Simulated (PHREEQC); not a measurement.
PHREEQC input (Pitzer model, pitzer.dat):

```
SOLUTION 1
  temp 20
  units mol/kgw
  pH 7 charge
  Cl 5
  Sr 2.5
  Br 0.82
  K 0.82
END
```

Output (species under 1e-12 mol/kgw left out):

```
Initial solution 1.

-----------------------------Solution composition------------------------------

	Elements           Molality       Moles

	Br                8.200e-01   8.200e-01
	Cl                5.000e+00   5.000e+00
	K                 8.200e-01   8.200e-01
	Sr                2.500e+00   2.500e+00

----------------------------Description of solution----------------------------

                                       pH  =   6.171      Charge balance
                                       pe  =   4.000
    Specific Conductance (µS/cm,  20°C)  = 137213
                        Density (g/cm³)  =   1.32887
                               Volume (L)  =   1.12419
                        Activity of water  =   0.781
                 Ionic strength (mol/kgw)  =   8.320e+00
                       Mass of water (kg)  =   1.000e+00
                 Total alkalinity (eq/kg)  =   9.248e-18
                       Temperature (°C)  =  20.00
                  Electrical balance (eq)  =  -1.110e-13
 Percent error, 100*(Cat-|An|)/(Cat+|An|)  =  -0.00
                               Iterations  =   8
                         Gamma iterations  =   5
                      Osmotic coefficient  =   1.50224
                         Density of water  =   0.99820
                                  Total H  = 1.110124e+02
                                  Total O  = 5.550622e+01

----------------------------Distribution of species----------------------------

                                                    MacInnes  MacInnes
                                MacInnes       Log       Log       Log    mole V
   Species          Molality    Activity  Molality  Activity     Gamma  cm³/mol

   OH-             1.254e-07   7.919e-09    -6.902    -8.101    -1.200      7.31
   H+              1.254e-07   6.750e-07    -6.902    -6.171     0.731      0.00
   H2O             5.551e+01   7.809e-01     1.744    -0.107     0.000     18.05
Br            8.200e-01
   Br-             8.200e-01   7.319e-01    -0.086    -0.136    -0.049     26.05
Cl            5.000e+00
   Cl-             5.000e+00   3.321e+00     0.699     0.521    -0.178     20.30
K             8.200e-01
   K+              8.200e-01   8.362e-01    -0.086    -0.078     0.009     13.20
Sr            2.500e+00
   Sr+2            2.500e+00   5.901e+00     0.398     0.771     0.373     -4.52

------------------------------Saturation indices-------------------------------

  Phase               SI** log IAP   log K(293 K,   1 atm)

  H2O(g)           -1.74     -0.11    1.63  H2O
  Sylvite          -0.40      0.44    0.84  KCl

**For a gas, SI = log10(fugacity). Fugacity = pressure * phi / 1 atm.
  For ideal gases, phi = 1.
```

Precipitation was switched off in this run. Rows of some solids may be left out of the saturation table. The pe isn't typed and stays at its default of 4, so the indices of metals, sulfur and redox gases mean little.
